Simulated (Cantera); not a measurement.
A perfectly stirred reactor is fed with C₂H₆ : O₂ : N₂ = 1 : 2.92 : 11 (molar parts), equivalence ratio 1.2, at 1.30 bar; it is adiabatic with a 625 K inlet, and is followed from long to short residence time, starting on the burning branch (τ in s: 0.098, 0.054, 0.029, 0.016, 0.0088, 0.0048, 0.0026, 0.0014, 0.00078, 0.00043, 0.00023, 0.00013, 7e-05).

Computed with Cantera and GRI-Mech 3.0 (53 species, 325 reactions).

One state of this run: T (K) = 2206; x C₂H₆ = 1.93e-5; x O₂ = 0.00709; x H₂O = 0.149; x NO = 0.000355; x N₂O = 7.52e-8; x CH₂CO = 5.90e-6. x: mole fraction; the columns are a selection and need not sum to one.

Task: Which value of τ (s) does it belong to?
A. 0.00013
B. 0.0014
C. 0.00043
D. 0.0048

Result: C, 0.00043
